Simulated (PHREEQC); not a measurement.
PHREEQC input (ion-association model, wateq4f.dat):

```
SOLUTION_SPECIES
  PO4-3 + 3H+ = H3PO4  # constants of phreeqc.dat
    -log_k 21.721
    -delta_h -10.1 kJ
SOLUTION 1
  temp 25
  units mmol/kgw
  pH 7 charge
  P 17
  Na 20.6
  As(5) 16
END
```

Output (species under 1e-10 mol/kgw left out):

```
Initial solution 1.

-----------------------------Solution composition------------------------------

	Elements           Molality       Moles

	As(5)             1.600e-02   1.600e-02
	Na                2.060e-02   2.060e-02
	P                 1.700e-02   1.700e-02

----------------------------Description of solution----------------------------

                                       pH  =   2.571      Charge balance
                                       pe  =   4.000
                        Activity of water  =   0.999
                 Ionic strength (mol/kgw)  =   2.364e-02
                       Mass of water (kg)  =   1.000e+00
                 Total alkalinity (eq/kg)  =  -1.240e-02
                       Temperature (°C)  =  25.00
                  Electrical balance (eq)  =   2.215e-16
 Percent error, 100*(Cat-|An|)/(Cat+|An|)  =   0.00
                               Iterations  =  10
                                  Total H  = 1.110908e+02
                                  Total O  = 5.563822e+01

----------------------------Distribution of species----------------------------

                                               Log       Log       Log    mole V
   Species          Molality    Activity  Molality  Activity     Gamma  cm³/mol

   H+              3.040e-03   2.685e-03    -2.517    -2.571    -0.054      0.00
   H2O             5.551e+01   9.990e-01     1.744    -0.000     0.000     18.07
As(5)         1.600e-02
   H2AsO4-         1.096e-02   9.453e-03    -1.960    -2.024    -0.064     (0)
   H3AsO4          5.037e-03   5.064e-03    -2.298    -2.295     0.002     (0)
   HAsO4-2         4.406e-07   2.436e-07    -6.356    -6.613    -0.257     (0)
Na            2.060e-02
   Na+             2.060e-02   1.780e-02    -1.686    -1.750    -0.063     (0)
   NaHPO4-         1.017e-08   8.827e-09    -7.993    -8.054    -0.062     (0)
P             1.700e-02
   H2PO4-          1.268e-02   1.100e-02    -1.897    -1.959    -0.062     (0)
   H3PO4           4.324e-03   4.348e-03    -2.364    -2.362     0.002     (0)
   HPO4-2          4.527e-07   2.543e-07    -6.344    -6.595    -0.250     (0)
   NaHPO4-         1.017e-08   8.827e-09    -7.993    -8.054    -0.062     (0)

------------------------------Saturation indices-------------------------------

  Phase               SI** log IAP   log K(298 K,   1 atm)

  As2O5(cr)       -12.82     -4.59    8.23  As2O5
  H2(g)           -13.14    -16.29   -3.15  H2
  H2O(g)           -1.51     -0.00    1.51  H2O
  O2(g)           -56.90    -59.80   -2.89  O2

**For a gas, SI = log10(fugacity). Fugacity = pressure * phi / 1 atm.
  For ideal gases, phi = 1.
```

This is a speciation only: nothing precipitates in the calculation. Complexes and solids missing from the database can't appear. H3PO4, which wateq4f.dat lacks, is added to it with the constant of phreeqc.dat. Rows of some solids may be left out of the saturation table. The pe isn't typed and stays at its default of 4, so the indices of metals, sulfur and redox gases mean little.
